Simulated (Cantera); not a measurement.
A Cantera script and what it prints.

```python
import numpy as np
import cantera as ct

gas_names = """
    C CF CF2 CF3 CF4 C2 C2F2 C2F4 C3 C4 C5 F F2
""".split()
cond_names = """
    C(gr)
""".split()


def load(file, names, dense=False):
    # The tables refer to 1 bar. Condensed volumes are neglected.
    table = {s.name: s for s in ct.Species.list_from_file(file)}
    out = []
    for n in names:
        d = dict(table[n].input_data)
        d["thermo"] = dict(d["thermo"], **{"reference-pressure": 1e5})
        if dense:
            d["equation-of-state"] = {"model": "constant-volume", "density": "1e6 g/cm^3"}
        out.append(ct.Species.from_dict(d))
    return out


gas = ct.Solution(thermo="ideal-gas", species=load("nasa_gas.yaml", gas_names))
cond = {s.name: ct.Solution(thermo="fixed-stoichiometry", species=[s], name=s.name)
        for s in load("nasa_condensed.yaml", cond_names, dense=True)}
atoms = {
    'CF4': {'C': 1, 'F': 4},
    'F2': {'F': 2},
}
top_T = {'C(gr)': 4500}  # K; cautious upper limits of use, not melting points


def equilibrate(T, P, feed):
    n = {}
    for name, mol in feed.items():
        for a, k in atoms[name].items():
            n[a] = n.get(a, 0.0) + k * mol
    gas.TPX = T, P, n
    mass = sum(n.values()) * gas.mean_molecular_weight
    gas.equilibrate("TP")
    valid = [c for c in cond.values() if c.min_temp <= T <= top_T.get(c.name, c.max_temp)]
    mix = ct.Mixture([(gas, mass / gas.mean_molecular_weight)] + [(c, 0.0) for c in valid])
    mix.T, mix.P = T, P
    mix.equilibrate("TP", solver="vcs", rtol=1e-11, max_steps=5000)
    return mix


results = []
feed = {'CF4': 1, 'F2': 0.011}  # mol
for P in [1, 3.6, 13, 46, 170, 600, 2200, 7700, 28000, 100000]:
    for T in [2550, 2600, 2650, 2700, 2750, 2800, 2850, 2900, 2950, 3000, 3050]:
        mix = equilibrate(T, P, feed)
        results.append((T, P, feed, dict(zip(mix.species_names, mix.species_moles))))

for T, P, feed, n in results:
    print(f"{T:7g} {P:10.4g}  " + (" + ".join(c for c in cond_names if n.get(c, 0) > 1e-12) or "gas only"))
```

Result:

```
   2550          1  gas only
   2600          1  gas only
   2650          1  gas only
   2700          1  gas only
   2750          1  gas only
   2800          1  gas only
   2850          1  gas only
   2900          1  gas only
   2950          1  gas only
   3000          1  gas only
   3050          1  gas only
   2550        3.6  C(gr)
   2600        3.6  gas only
   2650        3.6  gas only
   2700        3.6  gas only
   2750        3.6  gas only
   2800        3.6  gas only
   2850        3.6  gas only
   2900        3.6  gas only
   2950        3.6  gas only
   3000        3.6  gas only
   3050        3.6  gas only
   2550         13  C(gr)
   2600         13  C(gr)
   2650         13  C(gr)
   2700         13  gas only
   2750         13  gas only
   2800         13  gas only
   2850         13  gas only
   2900         13  gas only
   2950         13  gas only
   3000         13  gas only
   3050         13  gas only
   2550         46  C(gr)
   2600         46  C(gr)
   2650         46  C(gr)
   2700         46  C(gr)
   2750         46  C(gr)
   2800         46  gas only
   2850         46  gas only
   2900         46  gas only
   2950         46  gas only
   3000         46  gas only
   3050         46  gas only
   2550        170  C(gr)
   2600        170  C(gr)
   2650        170  C(gr)
   2700        170  C(gr)
   2750        170  C(gr)
   2800        170  C(gr)
   2850        170  C(gr)
   2900        170  gas only
   2950        170  gas only
   3000        170  gas only
   3050        170  gas only
   2550        600  C(gr)
   2600        600  C(gr)
   2650        600  C(gr)
   2700        600  C(gr)
   2750        600  C(gr)
   2800        600  C(gr)
   2850        600  C(gr)
   2900        600  C(gr)
   2950        600  C(gr)
   3000        600  gas only
   3050        600  gas only
   2550       2200  gas only
   2600       2200  gas only
   2650       2200  gas only
   2700       2200  gas only
   2750       2200  C(gr)
   2800       2200  C(gr)
   2850       2200  C(gr)
   2900       2200  C(gr)
   2950       2200  C(gr)
   3000       2200  C(gr)
   3050       2200  C(gr)
   2550       7700  gas only
   2600       7700  gas only
   2650       7700  gas only
   2700       7700  gas only
   2750       7700  gas only
   2800       7700  gas only
   2850       7700  gas only
   2900       7700  gas only
   2950       7700  gas only
   3000       7700  gas only
   3050       7700  gas only
   2550    2.8e+04  gas only
   2600    2.8e+04  gas only
   2650    2.8e+04  gas only
   2700    2.8e+04  gas only
   2750    2.8e+04  gas only
   2800    2.8e+04  gas only
   2850    2.8e+04  gas only
   2900    2.8e+04  gas only
   2950    2.8e+04  gas only
   3000    2.8e+04  gas only
   3050    2.8e+04  gas only
   2550      1e+05  gas only
   2600      1e+05  gas only
   2650      1e+05  gas only
   2700      1e+05  gas only
   2750      1e+05  gas only
   2800      1e+05  gas only
   2850      1e+05  gas only
   2900      1e+05  gas only
   2950      1e+05  gas only
   3000      1e+05  gas only
   3050      1e+05  gas only
```

Method: chemical equilibrium by Gibbs-energy minimisation in Cantera with the NASA 1993 tables (ideal gas, pure condensed phases).
